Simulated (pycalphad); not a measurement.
# Phase fractions of Al-11.83Si-14.73C (at.%)

CALPHAD calculation (pycalphad, COST 507 light-alloy database (1999)), 1 atm. These are 1990s assessments: newer ones move some temperatures and phases. Phase fractions are per mole of atoms.

```tsv
T (K)	liquid	AL8SIC7	AL4C3	AL4SIC4	fcc	diamond (Si)
1850	0.669	0.286	0.044	-	-	-
1770	0.666	0.334	-	-	-	-
1690	0.665	0.335	-	-	-	-
1610	0.664	0.336	-	-	-	-
1530	0.664	0.336	-	-	-	-
1450	0.664	0.284	-	0.052	-	-
1370	0.666	0.159	-	0.175	-	-
1290	0.668	0.038	-	0.294	-	-
1210	0.669	-	-	0.331	-	-
1130	0.669	-	-	0.331	-	-
1050	0.669	-	-	0.331	-	-
970	0.669	-	-	0.331	-	-
890	0.669	-	-	0.331	-	-
810	-	-	-	0.331	0.593	0.075
730	-	-	-	0.331	0.590	0.079
650	-	0.337	-	-	0.567	0.096
570	-	0.337	-	-	0.566	0.097
```

Database names, with the compositions (at.%) that they take in these runs: AL8SIC7: Al 50 C 44 Si 6; AL4C3: Al 56 C 43 Si 1; AL4SIC4: Al 44 C 44 Si 11.
